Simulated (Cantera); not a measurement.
A freely propagating, adiabatic, planar premixed flame of 7.35 % C2H6, 25.7 % O2, 66.9 % N2, unburnt at 398 K and 4.93 atm; mixture-averaged transport, grid criteria slope 0.08 and curve 0.16, no radiation.

Detailed kinetics in Cantera: GRI-Mech 3.0 (53 species, 325 reactions). Burning velocities carry a grid error of a few per cent, more on coarse grids.

Question: Predict: laminar burning velocity; thermal thickness; peak x(H2); peak x(C2H4); peak x(OH).

Answer: 
| Quantity | Value |
|---|---|
| laminar burning velocity | 82.8 cm/s |
| thermal thickness | 0.0593 mm |
| peak x(H2) | 0.0238 |
| peak x(C2H4) | 0.00787 |
| peak x(OH) | 0.0141 |
